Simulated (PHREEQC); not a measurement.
PHREEQC input (Pitzer model, pitzer.dat):

```
SOLUTION 1
  temp 20
  units mmol/kgw
  pH 7 charge
  Cl 27.1
  Li 2.1
  S(6) 0.47
  Mn 0.47
END
```

Output:

```
Initial solution 1.

-----------------------------Solution composition------------------------------

	Elements           Molality       Moles

	Cl                2.710e-02   2.710e-02
	Li                2.100e-03   2.100e-03
	Mn                4.700e-04   4.700e-04
	S(6)              4.700e-04   4.700e-04

----------------------------Description of solution----------------------------

                                       pH  =   1.667      Charge balance
                                       pe  =   4.000
    Specific Conductance (µS/cm,  20°C)  = 8676
                        Density (g/cm³)  =   0.99878
                               Volume (L)  =   1.00229
                        Activity of water  =   0.999
                 Ionic strength (mol/kgw)  =   2.852e-02
                       Mass of water (kg)  =   1.000e+00
                 Total alkalinity (eq/kg)  =  -2.500e-02
                       Temperature (°C)  =  20.00
                  Electrical balance (eq)  =   1.632e-14
 Percent error, 100*(Cat-|An|)/(Cat+|An|)  =   0.00
                               Iterations  =  15
                         Gamma iterations  =   3
                      Osmotic coefficient  =   0.95417
                         Density of water  =   0.99820
                                  Total H  = 1.110374e+02
                                  Total O  = 5.550810e+01

----------------------------Distribution of species----------------------------

                                                    MacInnes  MacInnes
                                MacInnes       Log       Log       Log    mole V
   Species          Molality    Activity  Molality  Activity     Gamma  cm³/mol

   H+              2.477e-02   2.151e-02    -1.606    -1.667    -0.061      0.00
   OH-             3.838e-13   3.180e-13   -12.416   -12.498    -0.082     -4.18
   H2O             5.551e+01   9.991e-01     1.744    -0.000     0.000     18.05
Cl            2.710e-02
   Cl-             2.710e-02   2.304e-02    -1.567    -1.638    -0.070     18.03
Li            2.100e-03
   Li+             2.100e-03   1.822e-03    -2.678    -2.739    -0.062     -1.14
Mn            4.700e-04
   Mn+2            4.700e-04   2.499e-04    -3.328    -3.602    -0.274    -19.26
S(6)          4.700e-04
   SO4-2           2.379e-04   1.114e-04    -3.624    -3.953    -0.329     14.40
   HSO4-           2.321e-04   1.990e-04    -3.634    -3.701    -0.067     40.03

------------------------------Saturation indices-------------------------------

  Phase               SI** log IAP   log K(293 K,   1 atm)

  H2O(g)           -1.63     -0.00    1.63  H2O

**For a gas, SI = log10(fugacity). Fugacity = pressure * phi / 1 atm.
  For ideal gases, phi = 1.
```

No solid was allowed to form. Complexes and solids missing from the database can't appear. Rows of some solids may be left out of the saturation table. The pe isn't typed and stays at its default of 4, so the indices of metals, sulfur and redox gases mean little.
